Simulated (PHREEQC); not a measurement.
PHREEQC input (ion-association model, phreeqc.dat):

```
SOLUTION 1
  temp 25
  units mol/kgw
  pH 7 charge
  P 0.0035
  Cl 0.031
  Si 6.1e-06
END
```

Output (species under 1e-12 mol/kgw left out):

```
Initial solution 1.

-----------------------------Solution composition------------------------------

	Elements           Molality       Moles

	Cl                3.100e-02   3.100e-02
	P                 3.500e-03   3.500e-03
	Si                6.100e-06   6.100e-06

----------------------------Description of solution----------------------------

                                       pH  =   1.557      Charge balance
                                       pe  =   4.000
    Specific Conductance (µS/cm,  25°C)  = 12028
                        Density (g/cm³)  =   0.99780
                               Volume (L)  =   1.00369
                        Activity of water  =   0.999
                 Ionic strength (mol/kgw)  =   3.179e-02
                       Mass of water (kg)  =   1.000e+00
                 Total alkalinity (eq/kg)  =  -3.450e-02
                       Temperature (°C)  =  25.00
                  Electrical balance (eq)  =  -1.689e-13
 Percent error, 100*(Cat-|An|)/(Cat+|An|)  =  -0.00
                               Iterations  =  10
                                  Total H  = 1.110540e+02
                                  Total O  = 5.552024e+01

----------------------------Distribution of species----------------------------

                                               Log       Log       Log    mole V
   Species          Molality    Activity  Molality  Activity     Gamma  cm³/mol

   H+              3.179e-02   2.771e-02    -1.498    -1.557    -0.060      0.00
   H2O             5.551e+01   9.989e-01     1.744    -0.000     0.000     18.07
Cl            3.100e-02
   Cl-             3.100e-02   2.612e-02    -1.509    -1.583    -0.074     18.21
P             3.500e-03
   H3PO4           2.714e-03   2.734e-03    -2.566    -2.563     0.003     47.41
   H2PO4-          7.857e-04   6.701e-04    -3.105    -3.174    -0.069     33.38
   HPO4-2          2.869e-09   1.501e-09    -8.542    -8.824    -0.281      7.26
Si            6.100e-06
   H4SiO4          6.100e-06   6.145e-06    -5.215    -5.211     0.003     52.08

------------------------------Saturation indices-------------------------------

  Phase               SI** log IAP   log K(298 K,   1 atm)

  Chalcedony       -1.66     -5.21   -3.55  SiO2
  H2(g)           -11.16    -14.26   -3.10  H2
  H2O(g)           -1.50     -0.00    1.50  H2O
  O2(g)           -60.96    -63.85   -2.89  O2
  Quartz           -1.23     -5.21   -3.98  SiO2
  SiO2(a)          -2.50     -5.21   -2.71  SiO2

**For a gas, SI = log10(fugacity). Fugacity = pressure * phi / 1 atm.
  For ideal gases, phi = 1.
```

This is a speciation only: nothing precipitates in the calculation. Complexes and solids missing from the database can't appear. Rows of some solids may be left out of the saturation table. The pe isn't typed and stays at its default of 4, so the indices of metals, sulfur and redox gases mean little.
